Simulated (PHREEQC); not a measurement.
Make-up at 25 °C: 30 mmol/kgw HF, 8.1 mmol/kgw (CH3)4NF, 0.00091 mmol/kgw H4SiO4 and 1.6 mmol/kgw H3PO4. Closed to the air; pH follows from the charge balance.

Model: ion-association model, wateq4f.dat, run in PHREEQC.

Each row changes one thing in this solution. Precipitation was switched off in this run.

| case | pH | ionic strength (mol/kgw) | HF (mol/kgw) | F- (mol/kgw) | H2F2 (mol/kgw) | HF2- (mol/kgw) |
|---|---|---|---|---|---|---|
| as made | 2.66 | 0.0105 | 0.0248 | 0.00845 | 0.00161 | 0.000806 |
| diluted 2-fold with water | ? | 0.00599 | 0.0126 | 0.00509 | 0.000416 | 0.000247 |
| H3PO4 left out | ? | 0.0102 | 0.0240 | 0.00933 | 0.00151 | 0.000862 |
| H4SiO4 from 9.1e-07 to 8.19e-07 mol/kgw | 2.66 | 0.0105 | 0.0248 | 0.00845 | 0.00161 | 0.000807 |
| H3PO4 from 0.0016 to 0.008 mol/kgw | ? | 0.0119 | 0.0272 | 0.00584 | 0.00193 | 0.000611 |
| H3PO4 replaced by Na2HPO4 at the same molality | ? | 0.0130 | 0.0227 | 0.0108 | 0.00135 | 0.000942 |
| H4SiO4 left out | 2.66 | 0.0105 | 0.0248 | 0.00845 | 0.00161 | 0.000807 |

Problem. Complete the blanks.

Solution. 
- diluted 2-fold with water, pH: 2.75
- H3PO4 left out, pH: 2.72
- H3PO4 from 0.0016 to 0.008 mol/kgw, pH: 2.46
- H3PO4 replaced by Na2HPO4 at the same molality, pH: 2.80

(CH3)4N+ isn't in the database: it is added as a free cation with an ion size of 4 Å. wateq4f.dat counts part of the HF as a dimer, H2F2, which phreeqc.dat doesn't know; its constant is uncertain. H3PO4, which wateq4f.dat lacks, is added to it with the constant of phreeqc.dat. SiF6-2 is the database's only silicon fluoride.
